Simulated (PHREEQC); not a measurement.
PHREEQC input (ion-association model, phreeqc.dat):

```
SOLUTION 1
  temp 31
  units mg/L
  pH 2.92
  pe 9.3
  Na 5620
  K 12.4
  Ca 17.6
  Mg 530
  Cl 2020
  S(6) 12100 as SO4
  Zn 250
  Fe(3) 514
  Cu(2) 258
  Sr 9.16
END
```

Output (species under 1e-10 mol/kgw left out):

```
Initial solution 1.

-----------------------------Solution composition------------------------------

	Elements           Molality       Moles

	Ca                4.487e-04   4.487e-04
	Cl                5.822e-02   5.822e-02
	Cu(2)             4.149e-03   4.149e-03
	Fe(3)             9.404e-03   9.404e-03
	K                 3.240e-04   3.240e-04
	Mg                2.228e-02   2.228e-02
	Na                2.498e-01   2.498e-01
	S(6)              1.287e-01   1.287e-01
	Sr                1.068e-04   1.068e-04
	Zn                3.908e-03   3.908e-03

----------------------------Description of solution----------------------------

                                       pH  =   2.920
                                       pe  =   9.300
    Specific Conductance (µS/cm,  31°C)  = 22988
                        Density (g/cm³)  =   1.01437
                               Volume (L)  =   1.00734
                        Activity of water  =   0.993
                 Ionic strength (mol/kgw)  =   3.424e-01
                       Mass of water (kg)  =   1.000e+00
                 Total alkalinity (eq/kg)  =  -2.277e-02
                       Temperature (°C)  =  31.00
                  Electrical balance (eq)  =   2.844e-02
 Percent error, 100*(Cat-|An|)/(Cat+|An|)  =   5.66
                               Iterations  =  10
                                  Total H  = 1.110182e+02
                                  Total O  = 5.602192e+01

----------------------------Distribution of species----------------------------

                                               Log       Log       Log    mole V
   Species          Molality    Activity  Molality  Activity     Gamma  cm³/mol

   H+              1.550e-03   1.202e-03    -2.810    -2.920    -0.110      0.00
   H2O             5.551e+01   9.927e-01     1.744    -0.003     0.000     18.10
Ca            4.487e-04
   Ca+2            2.420e-04   6.700e-05    -3.616    -4.174    -0.558    -16.90
   CaSO4           2.040e-04   2.208e-04    -3.690    -3.656     0.034      7.71
   CaHSO4+         2.619e-06   1.909e-06    -5.582    -5.719    -0.137     (0)
Cl            5.822e-02
   Cl-             5.790e-02   3.900e-02    -1.237    -1.409    -0.172     18.74
   CuCl+           1.174e-04   7.934e-05    -3.930    -4.100    -0.170      0.01
   FeCl+2          1.104e-04   2.684e-05    -3.957    -4.571    -0.614     (0)
   ZnCl+           7.521e-05   5.081e-05    -4.124    -4.294    -0.170     -9.50
   FeCl2+          5.525e-06   3.880e-06    -5.258    -5.411    -0.154     (0)
   ZnCl2           1.964e-06   2.125e-06    -5.707    -5.673     0.034     91.24
   CuCl2           1.636e-06   1.771e-06    -5.786    -5.752     0.034     37.41
   ZnCl3-          1.425e-07   9.631e-08    -6.846    -7.016    -0.170     15.39
   FeCl3           1.398e-08   1.513e-08    -7.854    -7.820     0.034     (0)
   ZnCl4-2         8.114e-09   1.972e-09    -8.091    -8.705    -0.614    149.26
   CuCl3-          4.025e-10   2.719e-10    -9.395    -9.566    -0.170     (0)
   ZnOHCl          3.681e-10   3.983e-10    -9.434    -9.400     0.034     (0)
Cu(2)         4.149e-03
   Cu+2            2.055e-03   5.667e-04    -2.687    -3.247    -0.559    -25.60
   CuSO4           1.975e-03   2.137e-03    -2.705    -2.670     0.034     13.78
   CuCl+           1.174e-04   7.934e-05    -3.930    -4.100    -0.170      0.01
   CuCl2           1.636e-06   1.771e-06    -5.786    -5.752     0.034     37.41
   CuOH+           6.926e-09   4.680e-09    -8.159    -8.330    -0.170     (0)
   CuCl3-          4.025e-10   2.719e-10    -9.395    -9.566    -0.170     (0)
Fe(3)         9.404e-03
   FeSO4+          5.964e-03   4.187e-03    -2.224    -2.378    -0.154     (0)
   Fe(SO4)2-       2.280e-03   1.662e-03    -2.642    -2.779    -0.137     (0)
   FeOH+2          5.864e-04   1.425e-04    -3.232    -3.846    -0.614     (0)
   Fe+3            1.859e-04   1.891e-05    -3.731    -4.723    -0.992     (0)
   FeCl+2          1.104e-04   2.684e-05    -3.957    -4.571    -0.614     (0)
   Fe(OH)2+        6.845e-05   4.871e-05    -4.165    -4.312    -0.148     (0)
   Fe2(OH)2+4      6.753e-05   4.288e-07    -4.171    -6.368    -2.197     (0)
   FeHSO4+2        4.794e-05   1.353e-05    -4.319    -4.869    -0.549     (0)
   Fe3(OH)4+5      6.876e-06   2.536e-09    -5.163    -8.596    -3.433     (0)
   FeCl2+          5.525e-06   3.880e-06    -5.258    -5.411    -0.154     (0)
   FeCl3           1.398e-08   1.513e-08    -7.854    -7.820     0.034     (0)
   Fe(OH)3         6.188e-09   6.696e-09    -8.208    -8.174     0.034     (0)
K             3.240e-04
   K+              2.868e-04   1.917e-04    -3.542    -3.717    -0.175      9.64
   KSO4-           3.719e-05   2.647e-05    -4.430    -4.577    -0.148     34.78
Mg            2.228e-02
   MgSO4           1.283e-02   1.388e-02    -1.892    -1.857     0.034      6.04
   Mg+2            9.443e-03   2.871e-03    -2.025    -2.542    -0.517    -20.89
Na            2.498e-01
   Na+             2.284e-01   1.652e-01    -0.641    -0.782    -0.141     -0.51
   NaSO4-          2.141e-02   1.523e-02    -1.669    -1.817    -0.148     18.77
S(6)          1.287e-01
   SO4-2           7.528e-02   1.773e-02    -1.123    -1.751    -0.628     17.37
   NaSO4-          2.141e-02   1.523e-02    -1.669    -1.817    -0.148     18.77
   MgSO4           1.283e-02   1.388e-02    -1.892    -1.857     0.034      6.04
   FeSO4+          5.964e-03   4.187e-03    -2.224    -2.378    -0.154     (0)
   HSO4-           3.251e-03   2.370e-03    -2.488    -2.625    -0.137     41.15
   Fe(SO4)2-       2.280e-03   1.662e-03    -2.642    -2.779    -0.137     (0)
   CuSO4           1.975e-03   2.137e-03    -2.705    -2.670     0.034     13.78
   ZnSO4           1.501e-03   1.624e-03    -2.824    -2.789     0.034     20.83
   Zn(SO4)2-2      7.925e-04   2.237e-04    -3.101    -3.650    -0.549     -4.22
   CaSO4           2.040e-04   2.208e-04    -3.690    -3.656     0.034      7.71
   SrSO4           5.199e-05   5.626e-05    -4.284    -4.250     0.034     24.44
   FeHSO4+2        4.794e-05   1.353e-05    -4.319    -4.869    -0.549     (0)
   KSO4-           3.719e-05   2.647e-05    -4.430    -4.577    -0.148     34.78
   CaHSO4+         2.619e-06   1.909e-06    -5.582    -5.719    -0.137     (0)
Sr            1.068e-04
   Sr+2            5.483e-05   1.519e-05    -4.261    -4.819    -0.558    -16.86
   SrSO4           5.199e-05   5.626e-05    -4.284    -4.250     0.034     24.44
Zn            3.908e-03
   Zn+2            1.537e-03   3.735e-04    -2.813    -3.428    -0.614    -24.64
   ZnSO4           1.501e-03   1.624e-03    -2.824    -2.789     0.034     20.83
   Zn(SO4)2-2      7.925e-04   2.237e-04    -3.101    -3.650    -0.549     -4.22
   ZnCl+           7.521e-05   5.081e-05    -4.124    -4.294    -0.170     -9.50
   ZnCl2           1.964e-06   2.125e-06    -5.707    -5.673     0.034     91.24
   ZnCl3-          1.425e-07   9.631e-08    -6.846    -7.016    -0.170     15.39
   ZnCl4-2         8.114e-09   1.972e-09    -8.091    -8.705    -0.614    149.26
   ZnOH+           7.248e-10   5.283e-10    -9.140    -9.277    -0.137     (0)
   ZnOHCl          3.681e-10   3.983e-10    -9.434    -9.400     0.034     (0)

------------------------------Saturation indices-------------------------------

  Phase               SI** log IAP   log K(304 K,   1 atm)

  Celestite         0.12     -6.57   -6.69  SrSO4
  Fe(OH)3(a)       -0.86      4.03    4.89  Fe(OH)3
  Goethite          5.24      4.03   -1.21  FeOOH
  Gypsum           -1.35     -5.93   -4.58  CaSO4:2H2O
  H2(g)           -24.50    -27.62   -3.11  H2
  H2O(g)           -1.36     -0.00    1.35  H2O
  Halite           -3.77     -2.19    1.57  NaCl
  Hematite         12.52      8.06   -4.45  Fe2O3
  Jarosite-K        5.77     -3.89   -9.66  KFe3(SO4)2(OH)6
  O2(g)           -32.32    -35.26   -2.93  O2
  Sylvite          -6.06     -5.13    0.93  KCl
  Zn(OH)2(e)       -9.09      2.41   11.50  Zn(OH)2

**For a gas, SI = log10(fugacity). Fugacity = pressure * phi / 1 atm.
  For ideal gases, phi = 1.
```

Precipitation was switched off in this run. Examples of supersaturated solids here: Jarosite-K, Celestite. Others may be too. Rows of some solids may be left out of the saturation table. The printed conductance leaves out ions that have no diffusion coefficient in the database.
